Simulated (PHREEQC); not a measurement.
Predominance of Mn at 25 °C: total Mn 2e-05 mol/kgw, in an inert sodium salt; pH is set by adding NaOH or an inert acid, and the ionic strength runs from 0.010 to 0.44 mol/kgw over the map. No CO2 enters from the air. The second axis is log10 of total C(4) in mol/kgw; Mn is present as Mn(2), closed to oxygen. The run lets Rhodochrosite, Pyrochroite precipitate or redissolve, and no other solid.  Each point names the form that holds most of the Mn.

Model: ion-association model, wateq4f.dat, run in PHREEQC.

```
log total C(4) | pH from 1 to 9 in steps of 0.67
    -1 | A  A  A  A  A  A  A  A  C  B  B  B  B
  -1.5 | A  A  A  A  A  A  A  A  A  B  B  B  B
    -2 | A  A  A  A  A  A  A  A  A  B  B  B  B
  -2.5 | A  A  A  A  A  A  A  A  A  A  B  B  B
    -3 | A  A  A  A  A  A  A  A  A  A  B  B  B
  -3.5 | A  A  A  A  A  A  A  A  A  A  A  B  B
    -4 | A  A  A  A  A  A  A  A  A  A  A  A  B
  -4.5 | A  A  A  A  A  A  A  A  A  A  A  A  A
    -5 | A  A  A  A  A  A  A  A  A  A  A  A  A
  -5.5 | A  A  A  A  A  A  A  A  A  A  A  A  A
    -6 | A  A  A  A  A  A  A  A  A  A  A  A  A
  -6.5 | A  A  A  A  A  A  A  A  A  A  A  A  A
    -7 | A  A  A  A  A  A  A  A  A  A  A  A  A
```

Key: A = Mn+2, B = Rhodochrosite (solid), C = MnHCO3+.

Phases and species missing from the database can't appear, and slow reactions may keep a real system off this map.
